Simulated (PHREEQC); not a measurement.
PHREEQC input (ion-association model, wateq4f.dat):

```
SOLUTION 1
  temp 25
  units mmol/kgw
  pH 7 charge
  F 13.25
  Na 0.25
  C(4) 1 CO2(g) 0
END
```

Output (species under 1e-08 mol/kgw left out):

```
Initial solution 1.

-----------------------------Solution composition------------------------------

	Elements           Molality       Moles

	C(4)              3.403e-02   3.403e-02  Equilibrium with CO2(g)
	F                 1.325e-02   1.325e-02
	Na                2.500e-04   2.500e-04

----------------------------Description of solution----------------------------

                                       pH  =   2.603      Charge balance
                                       pe  =   4.000
                        Activity of water  =   0.999
                 Ionic strength (mol/kgw)  =   2.884e-03
                       Mass of water (kg)  =   1.000e+00
                 Total alkalinity (eq/kg)  =  -1.300e-02
                       Total CO2 (mol/kg)  =   3.403e-02
                       Temperature (°C)  =  25.00
                  Electrical balance (eq)  =   7.815e-17
 Percent error, 100*(Cat-|An|)/(Cat+|An|)  =   0.00
                               Iterations  =   9
                                  Total H  = 1.110254e+02
                                  Total O  = 5.557428e+01

----------------------------Distribution of species----------------------------

                                               Log       Log       Log    mole V
   Species          Molality    Activity  Molality  Activity     Gamma  cm³/mol

   H+              2.634e-03   2.495e-03    -2.579    -2.603    -0.024      0.00
   H2O             5.551e+01   9.992e-01     1.744    -0.000     0.000     18.07
C(4)          3.403e-02
   CO2             3.402e-02   3.405e-02    -1.468    -1.468     0.000     (0)
   HCO3-           6.425e-06   6.065e-06    -5.192    -5.217    -0.025     (0)
F             1.325e-02
   HF              9.770e-03   9.777e-03    -2.010    -2.010     0.000     (0)
   F-              2.773e-03   2.613e-03    -2.557    -2.583    -0.026     (0)
   H2F2            2.489e-04   2.491e-04    -3.604    -3.604     0.000     (0)
   HF2-            1.040e-04   9.804e-05    -3.983    -4.009    -0.026     (0)
   NaF             3.539e-07   3.541e-07    -6.451    -6.451     0.000     (0)
Na            2.500e-04
   Na+             2.496e-04   2.355e-04    -3.603    -3.628    -0.025     (0)
   NaF             3.539e-07   3.541e-07    -6.451    -6.451     0.000     (0)

------------------------------Saturation indices-------------------------------

  Phase               SI** log IAP   log K(298 K,   1 atm)

  CO2(g)           -0.00     -1.47   -1.47  CO2
  H2(g)           -13.21    -16.36   -3.15  H2
  H2O(g)           -1.51     -0.00    1.51  H2O
  Nahcolite        -8.30     -8.85   -0.55  NaHCO3
  Natron          -18.89    -20.20   -1.31  Na2CO3:10H2O
  O2(g)           -56.78    -59.67   -2.89  O2
  Thermonatrite   -20.32    -20.20    0.12  Na2CO3:H2O
  Trona           -28.25    -29.05   -0.80  NaHCO3:Na2CO3:2H2O

**For a gas, SI = log10(fugacity). Fugacity = pressure * phi / 1 atm.
  For ideal gases, phi = 1.
```

Precipitation was switched off in this run. Rows of some solids may be left out of the saturation table. The pe isn't typed and stays at its default of 4, so the indices of metals, sulfur and redox gases mean little.
